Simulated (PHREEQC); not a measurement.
PHREEQC input (ion-association model, phreeqc.dat):

```
SOLUTION 1
  temp 25
  units mol/kgw
  pH 7 charge
  Cl 0.024
  Mg 0.012
  C(4) 0.00083
  Na 0.00083
  Si 3.7e-07
END
```

Output (species under 1e-10 mol/kgw left out):

```
Initial solution 1.

-----------------------------Solution composition------------------------------

	Elements           Molality       Moles

	C(4)              8.300e-04   8.300e-04
	Cl                2.400e-02   2.400e-02
	Mg                1.200e-02   1.200e-02
	Na                8.300e-04   8.300e-04
	Si                3.700e-07   3.700e-07

----------------------------Description of solution----------------------------

                                       pH  =   7.857      Charge balance
                                       pe  =   4.000
    Specific Conductance (µS/cm,  25°C)  = 2674
                        Density (g/cm³)  =   0.99805
                               Volume (L)  =   1.00317
                        Activity of water  =   0.999
                 Ionic strength (mol/kgw)  =   3.668e-02
                       Mass of water (kg)  =   1.000e+00
                 Total alkalinity (eq/kg)  =   8.300e-04
                       Total CO2 (mol/kg)  =   8.300e-04
                       Temperature (°C)  =  25.00
                  Electrical balance (eq)  =   2.813e-13
 Percent error, 100*(Cat-|An|)/(Cat+|An|)  =   0.00
                               Iterations  =   7
                                  Total H  = 1.110132e+02
                                  Total O  = 5.550869e+01

----------------------------Distribution of species----------------------------

                                               Log       Log       Log    mole V
   Species          Molality    Activity  Molality  Activity     Gamma  cm³/mol

   OH-             8.760e-07   7.285e-07    -6.057    -6.138    -0.080     -3.92
   H+              1.603e-08   1.388e-08    -7.795    -7.857    -0.062      0.00
   H2O             5.551e+01   9.994e-01     1.744    -0.000     0.000     18.07
C(4)          8.300e-04
   HCO3-           7.394e-04   6.251e-04    -3.131    -3.204    -0.073     24.92
   MgHCO3+         5.444e-05   4.549e-05    -4.264    -4.342    -0.078      5.59
   CO2             1.936e-05   1.953e-05    -4.713    -4.709     0.004     34.43
   MgCO3           1.242e-05   1.253e-05    -4.906    -4.902     0.004    -17.09
   CO3-2           4.133e-06   2.111e-06    -5.384    -5.675    -0.292     -4.65
   NaHCO3          2.435e-07   2.456e-07    -6.614    -6.610     0.004      1.80
   NaCO3-          3.275e-08   2.746e-08    -7.485    -7.561    -0.076     -0.71
Cl            2.400e-02
   Cl-             2.400e-02   2.001e-02    -1.620    -1.699    -0.079     18.22
Mg            1.200e-02
   Mg+2            1.193e-02   6.219e-03    -1.923    -2.206    -0.283    -21.38
   MgHCO3+         5.444e-05   4.549e-05    -4.264    -4.342    -0.078      5.59
   MgCO3           1.242e-05   1.253e-05    -4.906    -4.902     0.004    -17.09
   MgOH+           1.907e-06   1.625e-06    -5.720    -5.789    -0.069     (0)
Na            8.300e-04
   Na+             8.297e-04   6.986e-04    -3.081    -3.156    -0.075     -1.25
   NaHCO3          2.435e-07   2.456e-07    -6.614    -6.610     0.004      1.80
   NaCO3-          3.275e-08   2.746e-08    -7.485    -7.561    -0.076     -0.71
Si            3.700e-07
   H4SiO4          3.653e-07   3.684e-07    -6.437    -6.434     0.004     52.08
   H3SiO4-         4.683e-09   3.913e-09    -8.329    -8.408    -0.078     28.12

------------------------------Saturation indices-------------------------------

  Phase               SI** log IAP   log K(298 K,   1 atm)

  Chalcedony       -2.88     -6.43   -3.55  SiO2
  Chrysotile       -4.54     27.66   32.20  Mg3Si2O5(OH)4
  CO2(g)           -3.24     -4.71   -1.47  CO2
  H2(g)           -23.76    -26.86   -3.10  H2
  H2O(g)           -1.50     -0.00    1.50  H2O
  Halite           -6.42     -4.85    1.57  NaCl
  O2(g)           -35.76    -38.65   -2.89  O2
  Quartz           -2.45     -6.43   -3.98  SiO2
  Sepiolite        -8.04      7.72   15.76  Mg2Si3O7.5OH:3H2O
  Sepiolite(d)    -10.94      7.72   18.66  Mg2Si3O7.5OH:3H2O
  SiO2(a)          -3.72     -6.43   -2.71  SiO2
  Talc             -6.61     14.79   21.40  Mg3Si4O10(OH)2

**For a gas, SI = log10(fugacity). Fugacity = pressure * phi / 1 atm.
  For ideal gases, phi = 1.
```

Precipitation was switched off in this run. Species that the database lacks are ignored. Rows of some solids may be left out of the saturation table. The pe isn't typed and stays at its default of 4, so the indices of metals, sulfur and redox gases mean little.
